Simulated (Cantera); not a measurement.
Standard-state values (1 bar) from the NASA 1993 polynomials, evaluated with Cantera. Values are per mole of reaction as written; species without (g) are pure solids or liquids, kept so even where they would boil at 1 bar.

8 Fe₂O₃ + 3 S₂(g) = 2 Fe₂(SO₄)₃ + 12 Fe

```csv
T (K),ΔH° (kJ),ΔS° (J/K),ΔG° (kJ),log10 K
300,1051.0,-441.8,1183.6,-206.07
573,1019.6,-516.0,1315.3,-119.90
648,___,___,___,___
723,998.6,-548.5,1395.1,-100.79
798,___,___,___,___
873,___,___,___,___
948,___,___,___,___
1023,975.4,-578.7,1567.4,-80.03
1098,999.7,-555.6,1609.7,-76.58
```

Some entries are withheld; supply them.


- 648, ΔH° (kJ): 1009.9
- 648, ΔS° (J/K): -532.0
- 648, ΔG° (kJ): 1354.6
- 648, log10 K: -109.19
- 798, ΔH° (kJ): 986.0
- 798, ΔS° (J/K): -565.0
- 798, ΔG° (kJ): 1436.9
- 798, log10 K: -94.05
- 873, ΔH° (kJ): 974.2
- 873, ΔS° (J/K): -579.1
- 873, ΔG° (kJ): 1479.8
- 873, log10 K: -88.54
- 948, ΔH° (kJ): 967.8
- 948, ΔS° (J/K): -586.2
- 948, ΔG° (kJ): 1523.5
- 948, log10 K: -83.95
